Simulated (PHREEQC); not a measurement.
Part of a PHREEQC output (ion-association model, wateq4f.dat) (species under 1e-09 mol/kgw left out):

```
Initial solution 1.

-----------------------------Solution composition------------------------------

	Elements           Molality       Moles

	Cl                2.221e-01   2.221e-01
	K                 1.600e-01   1.600e-01
	Ni                3.100e-05   3.100e-05

----------------------------Description of solution----------------------------

                                       pH  =   1.308      Charge balance
                                       pe  =   4.000
                        Activity of water  =   0.992
                 Ionic strength (mol/kgw)  =   2.221e-01
                       Mass of water (kg)  =   1.000e+00
                 Total alkalinity (eq/kg)  =  -6.200e-02
                       Temperature (°C)  =  25.00
                  Electrical balance (eq)  =   8.517e-10
 Percent error, 100*(Cat-|An|)/(Cat+|An|)  =   0.00
                               Iterations  =   7
                                  Total H  = 1.110744e+02
                                  Total O  = 5.550622e+01

----------------------------Distribution of species----------------------------

                                               Log       Log       Log    mole V
   Species          Molality    Activity  Molality  Activity     Gamma  cm³/mol

   H+              6.200e-02   4.920e-02    -1.208    -1.308    -0.100      0.00
   H2O             5.551e+01   9.925e-01     1.744    -0.003     0.000     18.07
Cl            2.221e-01
   Cl-             2.221e-01   1.563e-01    -0.654    -0.806    -0.153     (0)
   NiCl+           4.065e-06   3.017e-06    -5.391    -5.520    -0.129     (0)
   NiCl2           1.627e-06   1.712e-06    -5.789    -5.766     0.022     (0)
K             1.600e-01
   K+              1.600e-01   1.126e-01    -0.796    -0.948    -0.153     (0)
Ni            3.100e-05
   Ni+2            2.531e-05   7.687e-06    -4.597    -5.114    -0.518     (0)
   NiCl+           4.065e-06   3.017e-06    -5.391    -5.520    -0.129     (0)
   NiCl2           1.627e-06   1.712e-06    -5.789    -5.766     0.022     (0)

------------------------------Saturation indices-------------------------------

  Phase               SI** log IAP   log K(298 K,   1 atm)

  Bunsenite       -14.95     -2.50   12.45  NiO
  H2(g)           -10.62    -13.77   -3.15  H2
  H2O(g)           -1.51     -0.00    1.51  H2O
  Ni(OH)2         -13.30     -2.50   10.80  Ni(OH)2
  O2(g)           -61.96    -64.85   -2.89  O2

**For a gas, SI = log10(fugacity). Fugacity = pressure * phi / 1 atm.
  For ideal gases, phi = 1.
```

**Question.** What share of the Ni does its main species hold, and what mean charge does dissolved Ni carry?

**Answer.** Ni+2 holds 82 % of the Ni; over all its species the charge per Ni is 1.76.

Precipitation was switched off in this run. Rows of some solids may be left out of the saturation table. The pe isn't typed and stays at its default of 4, so the indices of metals, sulfur and redox gases mean little.
